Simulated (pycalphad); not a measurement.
Effect of Si content in Mg-Cu-Si

Source of the numbers: pycalphad with the COST 507 light-alloy database (1999); pressure 1 atm. These are 1990s assessments: newer ones move some temperatures and phases. Phase fractions are per mole of atoms.

Q: One of these alloys has its liquidus at 1042 K, its solidus at 752 K, and holds hcp 0.39, CUMG2 0.36, MG2SI 0.25 at 700 K. Which?
A) Mg-11.99Cu-1.4Si (at.%)
B) Mg-11.99Cu-2.79Si (at.%)
C) Mg-11.99Cu-11.18Si (at.%)
D) Mg-11.99Cu-8.38Si (at.%)
E) Mg-11.99Cu-5.59Si (at.%)

A: D, Mg-11.99Cu-8.38Si (at.%). The others: Mg-11.99Cu-1.4Si (at.%), liquidus 806, solidus 752; Mg-11.99Cu-2.79Si (at.%), liquidus 864, solidus 752; Mg-11.99Cu-5.59Si (at.%), liquidus 966, solidus 752; Mg-11.99Cu-11.18Si (at.%), liquidus 1103, solidus 752

Database names, with the compositions (at.%) that they take in these runs: CUMG2: Mg 67 Cu 33; MG2SI: Mg 67 Si 33.
